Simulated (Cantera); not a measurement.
**Adiabatic ignition**

An adiabatic, constant-volume homogeneous reactor starts with C₂H₄ : O₂ : N₂ = 1 : 1.67 : 6.27 (molar parts), at 1725 K and 0.987 atm.

Cantera simulation using GRI-Mech 3.0 (53 species, 325 reactions); the numbers are that mechanism's predictions, not measurements. GRI-Mech 3.0 was tuned for natural gas; its chemistry of ethylene as a main component is partial and can be far from experiment. Above 3000 K some thermodynamic fits are extrapolated.

```json
[
 {"t (s)": "2.00e-6", "T (K)": "1725", "P (bar)": "1.000", "x C₂H₄": "0.112", "x O₂": "0.187", "x O": "2.08e-7", "x C₂H₂": "5.84e-5", "x CH₄": "2.11e-8"},
 {"t (s)": "4.60e-6", "T (K)": "1724", "P (bar)": "1.000", "x C₂H₄": "0.112", "x O₂": "0.187", "x O": "3.14e-6", "x C₂H₂": "0.000144", "x CH₄": "7.17e-7"},
 {"t (s)": "1.06e-5", "T (K)": "1863", "P (bar)": "1.11", "x C₂H₄": "0.0775", "x O₂": "0.156", "x O": "0.000668", "x C₂H₂": "0.00587", "x CH₄": "0.000612"},
 {"t (s)": "2.43e-5", "T (K)": "3254", "P (bar)": "2.23", "x C₂H₄": "<1e-12", "x O₂": "0.00140", "x O": "0.00354", "x C₂H₂": "<1e-12", "x CH₄": "1.19e-11"},
 {"t (s)": "5.58e-5", "T (K)": "3153", "P (bar)": "2.18", "x C₂H₄": "<1e-12", "x O₂": "0.00182", "x O": "0.00473", "x C₂H₂": "<1e-12", "x CH₄": "3.11e-12"},
 {"t (s)": "0.000128", "T (K)": "3121", "P (bar)": "2.16", "x C₂H₄": "<1e-12", "x O₂": "0.00187", "x O": "0.00495", "x C₂H₂": "<1e-12", "x CH₄": "2.26e-12"},
 {"t (s)": "0.000295", "T (K)": "3116", "P (bar)": "2.16", "x C₂H₄": "<1e-12", "x O₂": "0.00181", "x O": "0.00484", "x C₂H₂": "<1e-12", "x CH₄": "2.27e-12"},
 {"t (s)": "0.000678", "T (K)": "3116", "P (bar)": "2.16", "x C₂H₄": "<1e-12", "x O₂": "0.00180", "x O": "0.00483", "x C₂H₂": "<1e-12", "x CH₄": "2.28e-12"},
 {"t (s)": "0.00156", "T (K)": "3116", "P (bar)": "2.16", "x C₂H₄": "<1e-12", "x O₂": "0.00180", "x O": "0.00483", "x C₂H₂": "<1e-12", "x CH₄": "2.28e-12"},
 {"t (s)": "0.00358", "T (K)": "3116", "P (bar)": "2.16", "x C₂H₄": "<1e-12", "x O₂": "0.00180", "x O": "0.00483", "x C₂H₂": "<1e-12", "x CH₄": "2.28e-12"},
 {"t (s)": "0.00823", "T (K)": "3116", "P (bar)": "2.16", "x C₂H₄": "<1e-12", "x O₂": "0.00180", "x O": "0.00483", "x C₂H₂": "<1e-12", "x CH₄": "2.28e-12"},
 {"t (s)": "0.0189", "T (K)": "3116", "P (bar)": "2.16", "x C₂H₄": "<1e-12", "x O₂": "0.00180", "x O": "0.00483", "x C₂H₂": "<1e-12", "x CH₄": "2.28e-12"},
 {"t (s)": "0.0435", "T (K)": "3116", "P (bar)": "2.16", "x C₂H₄": "<1e-12", "x O₂": "0.00180", "x O": "0.00483", "x C₂H₂": "<1e-12", "x CH₄": "2.28e-12"},
 {"t (s)": "0.100", "T (K)": "3116", "P (bar)": "2.16", "x C₂H₄": "<1e-12", "x O₂": "0.00180", "x O": "0.00483", "x C₂H₂": "<1e-12", "x CH₄": "2.28e-12"}
]
```
x: mole fraction; the columns are a selection and need not sum to one.

The time of steepest temperature rise is 13.3 µs, the temperature at 0.100 s is 3116 K and the equilibrium temperature comes out as 3116 K. The x(C₂H₄) at 0.100 s is <1e-12 (gas-phase equilibrium <1e-12). The x(O₂) at 0.100 s comes out as 0.00180 (gas-phase equilibrium 0.00180). The x(O) at 0.100 s is 0.00483 (gas-phase equilibrium 0.00483).
